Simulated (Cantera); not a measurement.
Input (Python, Cantera) and output of one run.

```python
import numpy as np
import cantera as ct

gas_names = [...]  # 169 gases of nasa_gas.yaml made of C, H, N, O
cond_names = """
    C(gr) C6H6(L) C7H8(L) C8H18(L),n-octa H2O(s) H2O(L)
""".split()


# ... load() reads the species with a 1 bar reference pressure and builds the phases ...
atoms = {
    'CH4': {'C': 1, 'H': 4},
    'CO2': {'C': 1, 'O': 2},
    'N2': {'N': 2},
}
top_T = {'C(gr)': 4500}  # K; cautious upper limits of use, not melting points


# ... equilibrate(T, P, feed) seeds the gas with the atoms and calls Mixture.equilibrate('TP', solver="vcs", rtol=1e-11, max_steps=5000) ...
results = []
feed = {'CH4': 1, 'CO2': 1.2, 'N2': 19}  # mol
P = 51000  # Pa
for T in [3000, 3500, 4000, 4500, 5000]:
    mix = equilibrate(T, P, feed)
    results.append((T, P, feed, dict(zip(mix.species_names, mix.species_moles))))

top = {s: max(r[3][s] / sum(r[3][g] for g in gas_names) for r in results) for s in gas_names}
cols = sorted((s for s in top if top[s] > 1e-05), key=lambda s: -top[s])[:7]
seen = [c for c in cond_names if any(r[3].get(c, 0) > 1e-12 for r in results)]
print("log10 of partial pressures in bar; condensed amounts in mol")
print(f"{'T/K':>10s}" + "".join(f"{s[:9]:>10s}" for s in cols + seen))
for T, P, feed, n in results:
    ng = sum(n[g] for g in gas_names)
    print(f"{T:10.4g}" + "".join(f"{np.log10(max(n[s] / ng * P / 1e5, 1e-99)):10.3f}" for s in cols)
          + "".join(f"{n.get(c, 0):10.4g}" for c in seen))
```

It prints:

```
log10 of partial pressures in bar; condensed amounts in mol
       T/K        N2         H        CO        H2         N         O       H2O
      3000    -0.391    -1.585    -1.332    -1.567    -5.052    -3.369    -2.642
      3500    -0.409    -1.220    -1.346    -1.983    -3.859    -2.625    -3.580
      4000    -0.418    -1.120    -1.353    -2.644    -2.960    -2.468    -5.033
      4500    -0.424    -1.103    -1.358    -3.284    -2.258    -2.419    -6.364
      5000    -0.440    -1.106    -1.377    -3.829    -1.699    -2.303    -7.386
```

Method: chemical equilibrium by Gibbs-energy minimisation in Cantera with the NASA 1993 tables (ideal gas, pure condensed phases).
